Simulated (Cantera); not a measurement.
Feed: 1 mol Fe2O3, a varied amount of SO2, 2.6 mol N2, equilibrated at 1.00 bar.

Equilibrium computed with Cantera from the NASA thermochemical tables; the gas is ideal and each condensed phase is pure. Candidate condensed phases: Fe, FeO, FeS, FeSO4, FeS2, Fe2O3, Fe2(SO4)3, Fe3O4, S; 19 gas species. Mutual solubility and eutectic melting of coexisting phases are not modelled. The numbers say what is thermodynamically allowed, not how fast it happens.

Stable condensed phases, one row left out:

```
T in K \ n(SO2) in mol
         0.19 0.24 0.32 0.41 0.53 0.69  0.9  1.2  1.5
   1600     A    B    B    B    B    B    B    B    B
   1500     A    A    A    A    A    A    A    A    A
   1450     A    A    A    A    A    A    A    A    A
   1400     A    A    A    A    A    A    A    A    A
   1350     A    A    A    A    A    A    A    A    A
   1300     A    A    A    A    A    A    A    A    A
   1250     A    A    A    A    A    A    A    A    A
   1200     A    A    A    A    A    A    A    A    A
   1150     C    C    C    A    A    A    A    A    A
   1100     C    C    C    C    C    C    A    A    A
   1050     C    C    C    C    C    C    C    C    A
   1000     C    C    C    C    C    C    C    C    C
```

A: Fe2O3 + Fe3O4; B: Fe3O4; C: Fe2O3.

Q: Give the row for 1550 K.

A: 0.19: Fe2O3 + Fe3O4; 0.24: Fe2O3 + Fe3O4; 0.32: Fe2O3 + Fe3O4; 0.41: Fe2O3 + Fe3O4; 0.53: Fe2O3 + Fe3O4; 0.69: Fe2O3 + Fe3O4; 0.9: Fe2O3 + Fe3O4; 1.2: Fe2O3 + Fe3O4; 1.5: Fe2O3 + Fe3O4.
